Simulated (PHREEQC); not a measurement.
PHREEQC input (Pitzer model, pitzer.dat):

```
SOLUTION 1
  temp 25
  units mol/kgw
  pH 7 charge
  Cl 1.06
  Ca 0.53
  Si 4.3e-05
END
```

Output (species under 1e-08 mol/kgw left out):

```
Initial solution 1.

-----------------------------Solution composition------------------------------

	Elements           Molality       Moles

	Ca                5.300e-01   5.300e-01
	Cl                1.060e+00   1.060e+00
	Si                4.300e-05   4.300e-05

----------------------------Description of solution----------------------------

                                       pH  =   6.550      Charge balance
                                       pe  =   4.000
    Specific Conductance (µS/cm,  25°C)  = 66054
                        Density (g/cm³)  =   1.04346
                               Volume (L)  =   1.01473
                        Activity of water  =   0.974
                 Ionic strength (mol/kgw)  =   1.590e+00
                       Mass of water (kg)  =   1.000e+00
                 Total alkalinity (eq/kg)  =   1.049e-17
                       Temperature (°C)  =  25.00
                  Electrical balance (eq)  =  -5.360e-13
 Percent error, 100*(Cat-|An|)/(Cat+|An|)  =  -0.00
                               Iterations  =  12
                         Gamma iterations  =   5
                      Osmotic coefficient  =   0.92209
                         Density of water  =   0.99704
                                  Total H  = 1.110126e+02
                                  Total O  = 5.550639e+01

----------------------------Distribution of species----------------------------

                                                    MacInnes  MacInnes
                                MacInnes       Log       Log       Log    mole V
   Species          Molality    Activity  Molality  Activity     Gamma  cm³/mol

   H+              2.863e-07   2.817e-07    -6.543    -6.550    -0.007      0.00
   OH-             1.851e-07   3.500e-08    -6.733    -7.456    -0.723     -1.22
   H2O             5.551e+01   9.739e-01     1.744    -0.011     0.000     18.07
Ca            5.300e-01
   Ca+2            5.300e-01   1.393e-01    -0.276    -0.856    -0.580    -16.14
Cl            1.060e+00
   Cl-             1.060e+00   6.163e-01     0.025    -0.210    -0.236     19.17
Si            4.300e-05
   H4SiO4          4.290e-05   5.521e-05    -4.368    -4.258     0.110     52.08
   H3SiO4-         1.011e-07   2.890e-08    -6.995    -7.539    -0.544     29.13

------------------------------Saturation indices-------------------------------

  Phase               SI** log IAP   log K(298 K,   1 atm)

  Chalcedony       -0.69     -4.24   -3.55  SiO2
  H2O(g)           -1.51     -0.01    1.50  H2O
  Portlandite     -10.58    -15.77   -5.19  Ca(OH)2
  Quartz           -0.26     -4.24   -3.98  SiO2
  SiO2(a)          -1.57     -4.24   -2.66  SiO2

**For a gas, SI = log10(fugacity). Fugacity = pressure * phi / 1 atm.
  For ideal gases, phi = 1.
```

This is a speciation only: nothing precipitates in the calculation. Species that the database lacks are ignored. In brines, pH and single-ion activities rest on the MacInnes convention. Rows of some solids may be left out of the saturation table. The pe isn't typed and stays at its default of 4, so the indices of metals, sulfur and redox gases mean little.
